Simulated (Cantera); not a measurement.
Mixture: 7.26 % CH₃OH, 19.4 % O₂, 73.3 % N₂, equivalence ratio 0.56, at 1.00 bar, adiabatic and at constant volume. Ignition delay is the time to a rise of 400 K.

Detailed kinetics in Cantera: GRI-Mech 3.0 (53 species, 325 reactions). GRI-Mech 3.0 was tuned for natural gas; its chemistry of methanol as a main component is partial and can be far from experiment.

Q: At T0 = 1448 K, what is the delay, and which 8 reactions control it most (d ln τ / d ln k, from doubling and halving each rate constant)?

A: The delay is 0.411 ms.
```csv
reaction,d ln τ / d ln k,faster rate
2 OH (+M) <=> H2O2 (+M),-0.24,shortens it
CH2O + HO2 <=> H2O2 + HCO,-0.22,shortens it
CH3 + OH (+M) <=> CH3OH (+M),-0.20,shortens it
H + O2 <=> O + OH,-0.18,shortens it
CH2(S) + H2O (+M) <=> CH3OH (+M),-0.15,shortens it
CH3OH + OH <=> CH3O + H2O,-0.13,shortens it
CH3OH + H <=> CH2OH + H2,0.13,lengthens it
2 HO2 <=> H2O2 + O2,-0.09,shortens it
```
